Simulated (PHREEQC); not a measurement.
1 kg of water holding 0.0077 mol/kgw H3BO3, 0.31 mol/kgw MgSO4 and 0.34 mol/kgw KCl is evaporated at 25 °C; the solids stay in contact with the brine. CO2 from the air is kept out. Only these solids could form: Arcanite, Bischofite, Brucite, Carnallite, Epsomite, Hexahydrite, Kainite, Kieserite, Leonite, Misenite, Schoenite, Sylvite, Boric_acid,s, KB5O8:4H2O, K2B4O7:4H2O, MgCl2_4H2O.

The numbers come from PHREEQC with the Pitzer model, pitzer.dat.

```tsv
water left (kg)	ionic strength	water activity	Kainite (mol)	Schoenite (mol)	Leonite (mol)	Sylvite (mol)	Boric_acid,s (mol)	pH
1	1.58	0.983	0	0	0	0	0	5.64
0.8219	1.92	0.979	0	0	0	0	0	5.58
0.6755	2.34	0.975	0	0	0	0	0	5.51
0.5552	2.85	0.969	0	0	0	0	0	5.43
0.4563	3.46	0.962	0	0	0	0	0	5.35
0.375	4.21	0.952	0	0	0	0	0	5.25
0.3082	5.13	0.940	0	0	0	0	0	5.15
0.2533	6.24	0.924	0	0	0	0	0	5.04
0.2068	7.19	0.906	0	0.0133	0	0	0	4.90
0.1658	7.46	0.891	0	0.0491	0	0	0	4.73
0.1323	7.85	0.871	0	0.0774	0	0	0	4.52
0.1048	8.42	0.841	0	0.0996	0	0	0	4.27
0.0824	9.26	0.798	0	0.117	0	0	0	3.95
0.06406	10.5	0.732	0	0.130	0	0	0	3.53
0.05356	11.7	0.669	0	0.0219	0.115	0	0	3.17
0.04215	12.8	0.620	0.0310	0	0.124	0.0196	0	2.84
0.03114	12.8	0.619	0.104	0	0.0911	0.0223	0	2.72
0.02212	12.8	0.618	0.165	0	0.0642	0.0245	0	2.56
0.01469	12.8	0.618	0.213	0	0.0426	0.0263	0.00257	2.56
0.008571	12.8	0.618	0.254	0	0.0249	0.0279	0.00471	2.56
0.003549	12.8	0.618	0.287	0	0.0103	0.0291	0.00646	2.56
```

Schoenite from water left = 0.2068 kg (pH 4.90), last present at water left = 0.05356 kg; Leonite from water left = 0.05356 kg (pH 3.17); Kainite from water left = 0.04215 kg (pH 2.84); Sylvite from water left = 0.04215 kg (pH 2.84); Boric_acid,s from water left = 0.01469 kg (pH 2.56).

Complexes and solids missing from the database can't appear.
